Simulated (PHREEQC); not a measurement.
PHREEQC input (ion-association model, phreeqc.dat):

```
SOLUTION 1
  temp 25
  units mmol/kgw
  pH 7 charge
  Cl 1.44
  Fe(2) 0.72
  C(4) 1 CO2(g) -3.5
END
```

Output:

```
Initial solution 1.

-----------------------------Solution composition------------------------------

	Elements           Molality       Moles

	C(4)              1.308e-05   1.308e-05  Equilibrium with CO2(g)
	Cl                1.440e-03   1.440e-03
	Fe(2)             7.200e-04   7.200e-04

----------------------------Description of solution----------------------------

                                       pH  =   5.639      Charge balance
                                       pe  =   4.000
    Specific Conductance (µS/cm,  25°C)  = 179
                        Density (g/cm³)  =   0.99712
                               Volume (L)  =   1.00298
                        Activity of water  =   1.000
                 Ionic strength (mol/kgw)  =   2.160e-03
                       Mass of water (kg)  =   1.000e+00
                 Total alkalinity (eq/kg)  =  -5.184e-18
                       Total CO2 (mol/kg)  =   1.308e-05
                       Temperature (°C)  =  25.00
                  Electrical balance (eq)  =  -8.038e-18
 Percent error, 100*(Cat-|An|)/(Cat+|An|)  =  -0.00
                               Iterations  =   9
                                  Total H  = 1.110124e+02
                                  Total O  = 5.550625e+01

----------------------------Distribution of species----------------------------

                                               Log       Log       Log    mole V
   Species          Molality    Activity  Molality  Activity     Gamma  cm³/mol

   H+              2.411e-06   2.298e-06    -5.618    -5.639    -0.021      0.00
   OH-             4.639e-09   4.405e-09    -8.334    -8.356    -0.022     -4.09
   H2O             5.551e+01   1.000e+00     1.744    -0.000     0.000     18.07
C(4)          1.308e-05
   CO2             1.076e-05   1.076e-05    -4.968    -4.968     0.000     34.43
   HCO3-           2.191e-06   2.083e-06    -5.659    -5.681    -0.022     24.70
   FeHCO3+         1.290e-07   1.225e-07    -6.889    -6.912    -0.022     (0)
   FeCO3           5.997e-10   6.000e-10    -9.222    -9.222     0.000     (0)
   CO3-2           5.201e-11   4.251e-11   -10.284   -10.371    -0.088     -5.22
   (CO2)2          2.124e-12   2.125e-12   -11.673   -11.673     0.000     68.87
Cl            1.440e-03
   Cl-             1.439e-03   1.366e-03    -2.842    -2.864    -0.022     18.09
   FeCl+           1.168e-06   1.110e-06    -5.932    -5.955    -0.022     (0)
Fe(2)         7.200e-04
   Fe+2            7.186e-04   5.884e-04    -3.144    -3.230    -0.087    -22.09
   FeCl+           1.168e-06   1.110e-06    -5.932    -5.955    -0.022     (0)
   FeHCO3+         1.290e-07   1.225e-07    -6.889    -6.912    -0.022     (0)
   FeOH+           8.518e-08   8.097e-08    -7.070    -7.092    -0.022     (0)
   FeCO3           5.997e-10   6.000e-10    -9.222    -9.222     0.000     (0)
   Fe(OH)2         2.998e-13   2.999e-13   -12.523   -12.523     0.000     (0)
   Fe(OH)3-        5.102e-18   4.850e-18   -17.292   -17.314    -0.022     (0)
H(0)          7.472e-23
   H2              3.736e-23   3.738e-23   -22.428   -22.427     0.000     28.61
O(0)          0.000e+00
   O2              0.000e+00   0.000e+00   -47.525   -47.525     0.000     30.40

------------------------------Saturation indices-------------------------------

  Phase               SI** log IAP   log K(298 K,   1 atm)

  CO2(g)           -3.50     -4.97   -1.47  CO2	 Pressure   0.0 atm, phi 1.000
  H2(g)           -19.33    -22.43   -3.10  H2
  H2O(g)           -1.50     -0.00    1.50  H2O
  O2(g)           -44.63    -47.53   -2.89  O2
  Siderite         -2.71    -13.60  -10.89  FeCO3

**For a gas, SI = log10(fugacity). Fugacity = pressure * phi / 1 atm.
  For ideal gases, phi = 1.
```

No solid was allowed to form. Complexes and solids missing from the database can't appear. Rows of some solids may be left out of the saturation table. The pe isn't typed and stays at its default of 4, so the indices of metals, sulfur and redox gases mean little.
